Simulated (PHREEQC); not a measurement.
Predominance of Mn at 25 °C: total Mn 0.0003 mol/kgw, in an inert sodium salt; pH is set by adding NaOH or an inert acid, and the ionic strength runs from 0.0027 to 0.40 mol/kgw over the map. No CO2 enters from the air. The second axis is log10 of total C(4) in mol/kgw; Mn is present as Mn(2), closed to oxygen. Only these solids could form: Rhodochrosite, Pyrochroite.  Each point names the form that holds most of the Mn.

All values are PHREEQC results (ion-association model, wateq4f.dat), not measurements.

At log total C(4) = -4.33, how does the predominant form change with pH (grid from 2 to 12, step 0.62)?

Mn+2 at pH 2 to 9.5; Pyrochroite (solid) at pH 10.12 to 12.

At log total C(4) = -4.75, how does the predominant form change with pH (grid from 2 to 12, step 0.62)?

Mn+2 at pH 2 to 9.5; Pyrochroite (solid) at pH 10.12 to 12.

Phases and species missing from the database can't appear, and slow reactions may keep a real system off this map.
